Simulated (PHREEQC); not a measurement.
PHREEQC input (ion-association model, wateq4f.dat):

```
SOLUTION 1
  temp 30
  units mmol/kgw
  pH 7 charge
  F 2.588
  Na 0.044
  Si 1.6
END
```

Output (species under 1e-10 mol/kgw left out):

```
Initial solution 1.

-----------------------------Solution composition------------------------------

	Elements           Molality       Moles

	F                 2.588e-03   2.588e-03
	Na                4.400e-05   4.400e-05
	Si                1.600e-03   1.600e-03

----------------------------Description of solution----------------------------

                                       pH  =   3.038      Charge balance
                                       pe  =   4.000
                        Activity of water  =   1.000
                 Ionic strength (mol/kgw)  =   1.129e-03
                       Mass of water (kg)  =   1.000e+00
                 Total alkalinity (eq/kg)  =  -2.544e-03
                       Temperature (°C)  =  30.00
                  Electrical balance (eq)  =  -3.056e-12
 Percent error, 100*(Cat-|An|)/(Cat+|An|)  =  -0.00
                               Iterations  =  13
                                  Total H  = 1.110203e+02
                                  Total O  = 5.551208e+01

----------------------------Distribution of species----------------------------

                                               Log       Log       Log    mole V
   Species          Molality    Activity  Molality  Activity     Gamma  cm³/mol

   H+              9.510e-04   9.172e-04    -3.022    -3.038    -0.016      0.00
   H2O             5.551e+01   9.999e-01     1.744    -0.000     0.000     18.09
F             2.588e-03
   HF              1.050e-03   1.051e-03    -2.979    -2.979     0.000     (0)
   F-              7.246e-04   6.974e-04    -3.140    -3.157    -0.017     (0)
   SiF6-2          1.337e-04   1.150e-04    -3.874    -3.939    -0.066     (0)
   HF2-            3.027e-06   2.913e-06    -5.519    -5.536    -0.017     (0)
   H2F2            2.398e-06   2.398e-06    -5.620    -5.620     0.000     (0)
   NaF             1.699e-08   1.699e-08    -7.770    -7.770     0.000     (0)
Na            4.400e-05
   Na+             4.398e-05   4.235e-05    -4.357    -4.373    -0.016     (0)
   NaF             1.699e-08   1.699e-08    -7.770    -7.770     0.000     (0)
Si            1.600e-03
   H4SiO4          1.466e-03   1.467e-03    -2.834    -2.834     0.000     (0)
   SiF6-2          1.337e-04   1.150e-04    -3.874    -3.939    -0.066     (0)
   H3SiO4-         2.899e-10   2.790e-10    -9.538    -9.554    -0.017     (0)

------------------------------Saturation indices-------------------------------

  Phase               SI** log IAP   log K(303 K,   1 atm)

  Chalcedony        0.66     -2.83   -3.49  SiO2
  Cristobalite      0.69     -2.83   -3.52  SiO2
  H2(g)           -14.08    -17.25   -3.17  H2
  H2O(g)           -1.38     -0.00    1.38  H2O
  O2(g)           -53.37    -56.30   -2.93  O2
  Quartz            1.07     -2.83   -3.91  SiO2
  Silicagel         0.13     -2.83   -2.96  SiO2
  SiO2(a)          -0.16     -2.83   -2.67  SiO2

**For a gas, SI = log10(fugacity). Fugacity = pressure * phi / 1 atm.
  For ideal gases, phi = 1.
```

No solid was allowed to form. Saturation is exceeded, for instance for Quartz (slow to form), Chalcedony (slow to form); the values hold only as long as no solid forms. Complexes and solids missing from the database can't appear. SiF6-2 is the database's only silicon fluoride. Rows of some solids may be left out of the saturation table. The pe isn't typed and stays at its default of 4, so the indices of metals, sulfur and redox gases mean little.
